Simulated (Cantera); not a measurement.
What does this Cantera script print?

```python
import numpy as np
import cantera as ct

gas_names = """
    N
""".split()
cond_names = """
    Ti(a) Ti(b) Ti(L) TiN(s) TiN(L)
""".split()


# ... load() reads the species with a 1 bar reference pressure and builds the phases ...
species = {s.name: s for s in load("nasa_gas.yaml", gas_names) + load("nasa_condensed.yaml", cond_names)}
# Each term lists the table entries of one substance; the one whose range holds T is used.
reactions = {
    'N(g) + Ti = TiN':
        [(-1, ['N']), (-1, ['Ti(a)', 'Ti(b)', 'Ti(L)']), (1, ['TiN(s)', 'TiN(L)'])],
}


def pick(names, T):
    return next(species[n] for n in names if species[n].thermo.min_temp <= T <= species[n].thermo.max_temp)


results = []
for label, terms in reactions.items():
    print(label)
    print("     T/K   dH/kJ  dS/(J/K)   dG/kJ   log10 K")
    for T in [575, 775, 975, 1175, 1375, 1575, 1775, 1975, 2175, 2375, 2575]:
        used = [(nu, pick(names, T)) for nu, names in terms]
        dH = sum(nu * s.thermo.h(T) for nu, s in used) / 1e6
        dS = sum(nu * s.thermo.s(T) for nu, s in used) / 1e3
        dG = dH - T * dS / 1e3
        logK = -dG * 1e6 / (ct.gas_constant * T * np.log(10))
        results.append((label, T, dH, dS, dG, logK, [s.name for _, s in used]))
        print(f"{T:8g} {dH:8.1f} {dS:8.1f} {dG:8.1f} {logK:8.2f}")
```

Result:

```
N(g) + Ti = TiN
     T/K   dH/kJ  dS/(J/K)   dG/kJ   log10 K
     575   -811.2   -156.2   -721.4    65.53
     775   -811.3   -156.3   -690.2    46.52
     975   -811.4   -156.4   -658.9    35.30
    1175   -816.1   -160.5   -627.5    27.89
    1375   -815.3   -159.9   -595.4    22.62
    1575   -814.7   -159.5   -563.5    18.69
    1775   -814.5   -159.4   -531.6    15.64
    1975   -829.3   -167.0   -499.5    13.21
    2175   -830.6   -167.6   -466.1    11.19
    2375   -831.4   -168.0   -432.5     9.51
    2575   -831.9   -168.1   -398.9     8.09
```

Source: NASA polynomial tables (part measured, part estimated), evaluated in Cantera. TiN: taken at fixed stoichiometry. Condensed species are held in their standard states even where they would react or evaporate.
